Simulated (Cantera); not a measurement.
Input: 1 mol CCl₄, 1.4 mol H₂, at 0.133 bar.

Method: chemical equilibrium by Gibbs-energy minimisation in Cantera with the NASA 1993 tables (ideal gas, pure condensed phases). Candidate condensed phases: C, C₆H₆, C₇H₈, C₈H₁₈; 91 gas species. Equilibrium is a limit: real reactors are often held back by kinetics, nucleation or transport. All values below are at 2075 K.

Base state: HCl 0.707, Cl 0.281, Cl₂ 0.0112, H₂ 0.000183, H 9.87e-5, C₂Cl₂ 1.16e-5 (mole fractions); condensed: C(graphite).

Problem. What changes in the equilibrium state with this change: CCl₄ replaced by CHF₃?

Solution. 
```csv
species,before,after
HF,0,0.881
H₂,0.000183,0.116
H,9.87e-5,0.00249
HCl,0.707,0
Cl,0.281,0
Cl₂,0.0112,0
C₂Cl₂,1.16e-5,0
F,0,1.04e-5
"C(graphite), mol",1.000,0.999
```
